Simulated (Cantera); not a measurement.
## Gas activation for diamond growth

An isothermal, constant-pressure homogeneous reactor starts with 1.45 % CH4, 96.9 % H2, 1.65 % O2, at 2400 K and 10.00 Torr.

Cantera simulation using GRI-Mech 3.0 (53 species, 325 reactions); the numbers are that mechanism's predictions, not measurements. Radical loss at walls, strong at low pressure, is not modelled.

```csv
t (s),x CH4,x H2,x O2,x HCO,x CH2O,x CH3,x H2O2
0.000700,0.00779,0.927,0.00128,1.73e-6,4.43e-6,0.00433,1.60e-8
0.00144,0.00505,0.926,2.75e-6,8.36e-7,2.29e-6,0.00300,3.60e-11
0.00295,0.00282,0.928,5.25e-8,4.98e-7,1.34e-6,0.00170,3.11e-12
0.00605,0.00136,0.929,5.43e-8,2.74e-7,7.06e-7,0.000867,3.07e-12
0.0124,0.000684,0.928,5.64e-8,1.59e-7,3.86e-7,0.000468,2.98e-12
0.0255,0.000425,0.926,5.60e-8,1.14e-7,2.55e-7,0.000319,2.71e-12
0.0522,0.000228,0.923,5.24e-8,7.24e-8,1.43e-7,0.000193,2.25e-12
0.107,5.29e-5,0.918,5.33e-8,2.52e-8,3.76e-8,5.25e-5,1.99e-12
0.220,2.15e-7,0.907,7.89e-8,5.41e-9,4.06e-10,2.69e-7,2.48e-12
0.451,2.44e-12,0.886,1.46e-7,4.67e-9,1.21e-10,4.18e-12,3.66e-12
0.926,<1e-12,0.861,2.61e-7,4.10e-9,7.89e-11,2.01e-12,5.26e-12
1.90,<1e-12,0.845,3.55e-7,3.81e-9,6.27e-11,1.33e-12,6.35e-12
3.90,<1e-12,0.842,3.74e-7,3.76e-9,6.03e-11,1.24e-12,6.56e-12
8.00,<1e-12,0.842,3.75e-7,3.76e-9,6.02e-11,1.24e-12,6.56e-12
```
x: mole fraction; the columns are a selection and need not sum to one.

Equilibrium at this temperature and pressure: CH4 <1e-12, H2 0.842, O2 3.75e-7, HCO 3.76e-9, CH2O 6.02e-11, CH3 1.32e-12, H2O2 6.56e-12 (gas phase only).
